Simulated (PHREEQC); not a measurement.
Part of a PHREEQC output (ion-association model, wateq4f.dat) (species under 1e-09 mol/kgw left out):

```
Initial solution 1.

-----------------------------Solution composition------------------------------

	Elements           Molality       Moles

	Mg                3.500e-03   3.500e-03
	Na                8.600e-05   8.600e-05
	Ni                2.100e-02   2.100e-02
	S(6)              2.454e-02   2.454e-02

----------------------------Description of solution----------------------------

                                       pH  =   6.149      Charge balance
                                       pe  =   4.000
                        Activity of water  =   0.999
                 Ionic strength (mol/kgw)  =   6.233e-02
                       Mass of water (kg)  =   1.000e+00
                 Total alkalinity (eq/kg)  =   1.225e-15
                       Temperature (°C)  =  25.00
                  Electrical balance (eq)  =   5.495e-12
 Percent error, 100*(Cat-|An|)/(Cat+|An|)  =   0.00
                               Iterations  =   5
                                  Total H  = 1.110124e+02
                                  Total O  = 5.560439e+01

----------------------------Distribution of species----------------------------

                                               Log       Log       Log    mole V
   Species          Molality    Activity  Molality  Activity     Gamma  cm³/mol

   H+              8.391e-07   7.088e-07    -6.076    -6.149    -0.073      0.00
   OH-             1.772e-08   1.411e-08    -7.751    -7.850    -0.099     (0)
   H2O             5.551e+01   9.993e-01     1.744    -0.000     0.000     18.07
Mg            3.500e-03
   Mg+2            2.041e-03   9.360e-04    -2.690    -3.029    -0.339     (0)
   MgSO4           1.459e-03   1.480e-03    -2.836    -2.830     0.006     (0)
   MgOH+           5.801e-09   4.791e-09    -8.236    -8.320    -0.083     (0)
Na            8.600e-05
   Na+             8.321e-05   6.744e-05    -4.080    -4.171    -0.091     (0)
   NaSO4-          2.794e-06   2.280e-06    -5.554    -5.642    -0.088     (0)
Ni            2.100e-02
   Ni+2            1.351e-02   5.771e-03    -1.869    -2.239    -0.369     (0)
   NiSO4           7.482e-03   7.590e-03    -2.126    -2.120     0.006     (0)
   Ni(SO4)2-2      6.437e-06   2.750e-06    -5.191    -5.561    -0.369     (0)
   NiOH+           1.389e-06   1.123e-06    -5.857    -5.950    -0.092     (0)
   Ni(OH)2         1.131e-09   1.147e-09    -8.947    -8.940     0.006     (0)
S(6)          2.454e-02
   SO4-2           1.559e-02   6.746e-03    -1.807    -2.171    -0.364     (0)
   NiSO4           7.482e-03   7.590e-03    -2.126    -2.120     0.006     (0)
   MgSO4           1.459e-03   1.480e-03    -2.836    -2.830     0.006     (0)
   Ni(SO4)2-2      6.437e-06   2.750e-06    -5.191    -5.561    -0.369     (0)
   NaSO4-          2.794e-06   2.280e-06    -5.554    -5.642    -0.088     (0)
   HSO4-           5.759e-07   4.649e-07    -6.240    -6.333    -0.093     (0)

------------------------------Saturation indices-------------------------------

  Phase               SI** log IAP   log K(298 K,   1 atm)

  Brucite          -7.57      9.27   16.84  Mg(OH)2
  Bunsenite        -2.39     10.06   12.45  NiO
  Epsomite         -3.06     -5.20   -2.14  MgSO4:7H2O
  H2(g)           -20.30    -23.45   -3.15  H2
  H2O(g)           -1.51     -0.00    1.51  H2O
  Mirabilite       -9.40    -10.52   -1.11  Na2SO4:10H2O
  Morenosite       -2.05     -4.41   -2.36  NiSO4:7H2O
  Ni(OH)2          -0.74     10.06   10.80  Ni(OH)2
  Ni4(OH)6SO4      -6.23     25.77   32.00  Ni4(OH)6SO4
  O2(g)           -42.59    -45.48   -2.89  O2
  Retgersite       -2.37     -4.41   -2.04  NiSO4:6H2O
  Thenardite      -10.33    -10.51   -0.18  Na2SO4

**For a gas, SI = log10(fugacity). Fugacity = pressure * phi / 1 atm.
  For ideal gases, phi = 1.
```

Problem. What share of the Ni does its main species hold, and what mean charge does dissolved Ni carry?

Solution. Ni+2 holds 64 % of the Ni; over all its species the charge per Ni is 1.29.

This is a speciation only: nothing precipitates in the calculation. Rows of some solids may be left out of the saturation table. The pe isn't typed and stays at its default of 4, so the indices of metals, sulfur and redox gases mean little.
